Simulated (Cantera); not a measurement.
Stirred combustor or abatement burner

A perfectly stirred reactor is fed with 2.93 % C2H4, 20.4 % O2, 76.7 % N2, equivalence ratio 0.43, at 1.10 bar; it is adiabatic with a 775 K inlet, and is followed from long to short residence time, starting on the burning branch (τ in s: 0.39, 0.12, 0.037, 0.011, 0.0034, 0.001, 0.00032, 9.6e-05, 2.9e-05, 8.9e-06).

Computed with Cantera and GRI-Mech 3.0 (53 species, 325 reactions). GRI-Mech 3.0 was tuned for natural gas; its chemistry of ethylene as a main component is partial and can be far from experiment.

```tsv
τ (s)	T (K)	x C2H4	x O2	x CO	x HCO	x N2O	x CH3	x H
0.39	1839	1.44e-6	0.116	0.000160	2.12e-9	3.74e-7	6.93e-8	5.34e-6
0.12	1836	3.13e-6	0.116	0.000325	7.24e-9	5.79e-7	1.84e-7	1.36e-5
0.037	1829	6.24e-6	0.116	0.000686	2.53e-8	8.11e-7	4.47e-7	3.95e-5
0.011	1815	1.22e-5	0.116	0.00148	9.30e-8	9.04e-7	1.03e-6	0.000121
0.0034	1790	2.35e-5	0.116	0.00304	3.26e-7	8.13e-7	2.24e-6	0.000339
0.0010	1744	4.94e-5	0.117	0.00623	1.18e-6	6.43e-7	5.03e-6	0.000885
0.00032	1672	0.000116	0.119	0.0119	3.80e-6	4.83e-7	1.17e-5	0.00177
9.6e-5	1557	0.000437	0.127	0.0234	1.29e-5	2.76e-7	3.93e-5	0.00244
2.9e-5	775	0.0293	0.204	<1e-12	<1e-12	<1e-12	<1e-12	<1e-12
8.9e-6	775	0.0293	0.204	<1e-12	<1e-12	<1e-12	<1e-12	<1e-12
```
x: mole fraction; the columns are a selection and need not sum to one.
